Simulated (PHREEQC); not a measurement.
Part of a PHREEQC output (ion-association model, phreeqc.dat) (species under 1e-09 mol/kgw left out):

```
Initial solution 1.

-----------------------------Solution composition------------------------------

	Elements           Molality       Moles

	K                 4.200e-03   4.200e-03
	N(-3)             1.400e-01   1.400e-01
	P                 1.400e-03   1.400e-03

----------------------------Description of solution----------------------------

                                       pH  =  10.507      Charge balance
                                       pe  =   4.000
    Specific Conductance (µS/cm,  55°C)  = 1741
                        Density (g/cm³)  =   0.98497
                               Volume (L)  =   1.01803
                        Activity of water  =   0.997
                 Ionic strength (mol/kgw)  =   6.921e-03
                       Mass of water (kg)  =   1.000e+00
                 Total alkalinity (eq/kg)  =   1.428e-01
                       Temperature (°C)  =  55.00
                  Electrical balance (eq)  =   1.616e-13
 Percent error, 100*(Cat-|An|)/(Cat+|An|)  =   0.00
                               Iterations  =  10
                                  Total H  = 1.114376e+02
                                  Total O  = 5.551439e+01

----------------------------Distribution of species----------------------------

                                               Log       Log       Log    mole V
   Species          Molality    Activity  Molality  Activity     Gamma  cm³/mol

   OH-             2.576e-03   2.345e-03    -2.589    -2.630    -0.041     -3.79
   H2O             5.551e+01   9.975e-01     1.744    -0.001     0.000     18.28
K             4.200e-03
   K+              4.192e-03   3.816e-03    -2.378    -2.418    -0.041      9.71
   KHPO4-          7.575e-06   6.923e-06    -5.121    -5.160    -0.039     36.49
N(-3)         1.400e-01
   NH3             1.388e-01   1.390e-01    -0.858    -0.857     0.001     24.85
   NH4+            1.230e-03   1.116e-03    -2.910    -2.952    -0.042     18.33
P             1.400e-03
   HPO4-2          1.338e-03   9.305e-04    -2.873    -3.031    -0.158      5.33
   PO4-3           5.370e-05   2.322e-05    -4.270    -4.634    -0.364    -26.15
   KHPO4-          7.575e-06   6.923e-06    -5.121    -5.160    -0.039     36.49
   H2PO4-          4.383e-07   4.006e-07    -6.358    -6.397    -0.039     32.43

------------------------------Saturation indices-------------------------------

  Phase               SI** log IAP   log K(328 K,   1 atm)

  H2(g)           -29.14    -32.28   -3.14  H2
  H2O(g)           -0.81     -0.00    0.81  H2O
  NH3(g)           -2.10     -0.86    1.24  NH3
  O2(g)           -15.97    -19.02   -3.05  O2

**For a gas, SI = log10(fugacity). Fugacity = pressure * phi / 1 atm.
  For ideal gases, phi = 1.
```

Problem. What share of the P does its main species hold, and what mean charge does dissolved P carry?

Solution. HPO4-2 holds 96 % of the P; over all its species the charge per P is -2.03.

Precipitation was switched off in this run. Species that the database lacks are ignored. Constants without temperature data keep their 25 °C values here. Rows of some solids may be left out of the saturation table. The pe isn't typed and stays at its default of 4, so the indices of metals, sulfur and redox gases mean little. Solids whose constants lack an enthalpy keep their 25 °C log K in the table.
